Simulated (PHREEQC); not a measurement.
0.29 g of hydrous ferric oxide (600 m²/g; 0.2 weak and 0.005 strong sites per Fe, Dzombak-Morel constants, diffuse double layer) in 1 kg of water with 0.05 mol/kgw of an inert sodium salt and 0.00054 mol NaF and 1.1e-06 mol CuCl2, at 25 °C; the pH is set by adding NaOH or the inert anion's acid. Oxygen is held at 0.21 atm. No CO2 enters from the air. Nothing may precipitate in this run.

The series has 17 steps of pH, from 3 to 9.

Computed with PHREEQC (ion-association model, wateq4f.dat).

Task: Near which pH is half of the Cu sorbed, and on which side is more sorbed?

Result: Near pH 4.8, with more sorbed at higher pH.

The database's constant for dissolved Cu(OH)2 is higher than later reviews accept. The oxide is taken as insoluble; below pH 4 it would dissolve.
